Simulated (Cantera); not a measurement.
Feed: 1 mol CH3SiH3, 16 mol H2.

Method: chemical equilibrium by Gibbs-energy minimisation in Cantera with the NASA 1993 tables (ideal gas, pure condensed phases). Candidate condensed phases: C, C6H6, C7H8, C8H18, Si, SiC; 87 gas species. The feed counts by its element totals alone. Mutual solubility and eutectic melting of coexisting phases are not modelled. The numbers say what is thermodynamically allowed, not how fast it happens.

Question: What condenses at these points (T in °C, P in Pa): (1275, 240); (1225, 1300); (1325, 100000); (1175, 100000); (1425, 42000)?

Answer: 
```tsv
T (°C)	P in Pa	condensed phases	Si condensed (%)
1275	240	SiC	100.0
1225	1300	SiC	100.0
1325	100000	Si + SiC	100.0
1175	100000	Si + SiC	100.0
1425	42000	SiC	100.0
```
